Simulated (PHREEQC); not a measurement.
PHREEQC input (ion-association model, wateq4f.dat):

```
SOLUTION 1
  temp 25
  units mmol/kgw
  pH 7 charge
  F 150.38
  N(-3) 0.38
  Na 51
END
```

Output (species under 1e-10 mol/kgw left out):

```
Initial solution 1.

-----------------------------Solution composition------------------------------

	Elements           Molality       Moles

	F                 1.504e-01   1.504e-01
	N(-3)             3.800e-04   3.800e-04
	Na                5.100e-02   5.100e-02

----------------------------Description of solution----------------------------

                                       pH  =   2.886      Charge balance
                                       pe  =   4.000
                        Activity of water  =   0.997
                 Ionic strength (mol/kgw)  =   5.212e-02
                       Mass of water (kg)  =   1.000e+00
                 Total alkalinity (eq/kg)  =  -9.900e-02
                       Temperature (°C)  =  25.00
                  Electrical balance (eq)  =  -5.614e-16
 Percent error, 100*(Cat-|An|)/(Cat+|An|)  =  -0.00
                               Iterations  =   8
                                  Total H  = 1.111130e+02
                                  Total O  = 5.550622e+01

----------------------------Distribution of species----------------------------

                                               Log       Log       Log    mole V
   Species          Molality    Activity  Molality  Activity     Gamma  cm³/mol

   H+              1.525e-03   1.299e-03    -2.817    -2.886    -0.070      0.00
   H2O             5.551e+01   9.969e-01     1.744    -0.001     0.000     18.07
F             1.504e-01
   HF              6.483e-02   6.561e-02    -1.188    -1.183     0.005     (0)
   F-              4.163e-02   3.367e-02    -1.381    -1.473    -0.092     (0)
   H2F2            1.108e-02   1.122e-02    -1.955    -1.950     0.005     (0)
   HF2-            1.048e-02   8.476e-03    -1.980    -2.072    -0.092     (0)
   NaF             7.891e-04   7.987e-04    -3.103    -3.098     0.005     (0)
N(-3)         3.800e-04
   NH4+            3.800e-04   3.111e-04    -3.420    -3.507    -0.087     (0)
   NH3             1.365e-10   1.365e-10    -9.865    -9.865     0.000     (0)
Na            5.100e-02
   Na+             5.021e-02   4.122e-02    -1.299    -1.385    -0.086     (0)
   NaF             7.891e-04   7.987e-04    -3.103    -3.098     0.005     (0)

------------------------------Saturation indices-------------------------------

  Phase               SI** log IAP   log K(298 K,   1 atm)

  H2(g)           -13.77    -16.92   -3.15  H2
  H2O(g)           -1.51     -0.00    1.51  H2O
  NH3(g)          -11.63     -9.86    1.77  NH3
  O2(g)           -55.65    -58.54   -2.89  O2

**For a gas, SI = log10(fugacity). Fugacity = pressure * phi / 1 atm.
  For ideal gases, phi = 1.
```

This is a speciation only: nothing precipitates in the calculation. Species that the database lacks are ignored. wateq4f.dat counts part of the HF as a dimer, H2F2, which phreeqc.dat doesn't know; its constant is uncertain. Rows of some solids may be left out of the saturation table. The pe isn't typed and stays at its default of 4, so the indices of metals, sulfur and redox gases mean little.
